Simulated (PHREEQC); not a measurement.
Part of a PHREEQC output (ion-association model, phreeqc.dat) (species under 1e-09 mol/kgw left out):

```
Initial solution 1.

-----------------------------Solution composition------------------------------

	Elements           Molality       Moles

	Cl                1.461e+00   1.461e+00
	Cu(2)             7.600e-02   7.600e-02
	Na                9.000e-03   9.000e-03

----------------------------Description of solution----------------------------

                                       pH  =   0.020      Charge balance
                                       pe  =   4.000
    Specific Conductance (µS/cm,  20°C)  = 292312
                        Density (g/cm³)  =   1.02943
                               Volume (L)  =   1.02790
                        Activity of water  =   0.952
                 Ionic strength (mol/kgw)  =   1.471e+00
                       Mass of water (kg)  =   1.000e+00
                 Total alkalinity (eq/kg)  =  -1.300e+00
                       Temperature (°C)  =  20.00
                  Electrical balance (eq)  =   6.158e-11
 Percent error, 100*(Cat-|An|)/(Cat+|An|)  =   0.00
                               Iterations  =  10
                                  Total H  = 1.123124e+02
                                  Total O  = 5.550622e+01

----------------------------Distribution of species----------------------------

                                               Log       Log       Log    mole V
   Species          Molality    Activity  Molality  Activity     Gamma  cm³/mol

   H+              1.300e+00   9.548e-01     0.114    -0.020    -0.134      0.00
   H2O             5.551e+01   9.522e-01     1.744    -0.021     0.000     18.05
Cl            1.461e+00
   Cl-             1.426e+00   8.470e-01     0.154    -0.072    -0.226     18.94
   CuCl+           2.612e-02   1.514e-02    -1.583    -1.820    -0.237      4.27
   CuCl2           4.645e-03   6.517e-03    -2.333    -2.186     0.147     24.79
   CuCl3-          3.088e-05   1.790e-05    -4.510    -4.747    -0.237     (0)
   CuCl4-2         4.476e-07   6.753e-08    -6.349    -7.170    -0.821     (0)
Cu(2)         7.600e-02
   Cu+2            4.521e-02   8.518e-03    -1.345    -2.070    -0.725    -24.91
   CuCl+           2.612e-02   1.514e-02    -1.583    -1.820    -0.237      4.27
   CuCl2           4.645e-03   6.517e-03    -2.333    -2.186     0.147     24.79
   CuCl3-          3.088e-05   1.790e-05    -4.510    -4.747    -0.237     (0)
   CuCl4-2         4.476e-07   6.753e-08    -6.349    -7.170    -0.821     (0)
Na            9.000e-03
   Na+             9.000e-03   6.932e-03    -2.046    -2.159    -0.113     -0.29

------------------------------Saturation indices-------------------------------

  Phase               SI** log IAP   log K(293 K,   1 atm)

  H2(g)            -8.08    -11.17   -3.09  H2
  H2O(g)           -1.65     -0.02    1.63  H2O
  Halite           -3.80     -2.23    1.57  NaCl
  O2(g)           -68.87    -71.73   -2.85  O2

**For a gas, SI = log10(fugacity). Fugacity = pressure * phi / 1 atm.
  For ideal gases, phi = 1.
```

Q: What share of the Cu does its main species hold, and what mean charge does dissolved Cu carry?

A: Cu+2 holds 59 % of the Cu; over all its species the charge per Cu is 1.53.

Precipitation was switched off in this run. Ionic strength above about 0.7 mol/kgw puts this run outside the model's range. Species that the database lacks are ignored. Rows of some solids may be left out of the saturation table. The pe isn't typed and stays at its default of 4, so the indices of metals, sulfur and redox gases mean little.
